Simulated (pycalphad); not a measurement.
Source of the numbers: pycalphad with the COST 507 light-alloy database (1999); pressure 1 atm. The data set is of 1999 and partly superseded. Phase fractions are per mole of atoms.

Give the equilibrium state of Al-3.766Si-4.28C (wt.%) at 1502 °C.


```
T = 1775.00 K, P = 101325 Pa, N = 1 mol of atoms
G = -105383 J/mol, H = 45927 J/mol, S = 85.25 J/(mol K)  (SER reference)
chemical potentials (J/mol): Al -108170, Si -134530, C -67759
phase             fraction      x(Al)      x(Si)       x(C)
LIQUID              0.7915     0.9545     0.0429     0.0026
AL4C3               0.2085     0.5693     0.0021     0.4286
```

Give the equilibrium state of Al-3.766Si-4.28C (wt.%) at 527 °C.


```
T = 800.00 K, P = 101325 Pa, N = 1 mol of atoms
G = -33926 J/mol, H = 6589 J/mol, S = 50.64 J/(mol K)  (SER reference)
chemical potentials (J/mol): Al -30239, Si -21475, C -73875
phase             fraction      x(Al)      x(Si)       x(C)
FCC_A1              0.7905     0.9902     0.0098   2.74e-13
AL4SIC4             0.2056     0.4444     0.1111     0.4444
DIAMOND_A4          0.0038    3.3e-07     1.0000   1.94e-11
```

Database names, with the compositions (at.%) that they take in these runs: AL4C3: Al 57 C 43; AL4SIC4: Al 44 C 44 Si 11. FCC_A1 is fcc; DIAMOND_A4 is diamond (Si).
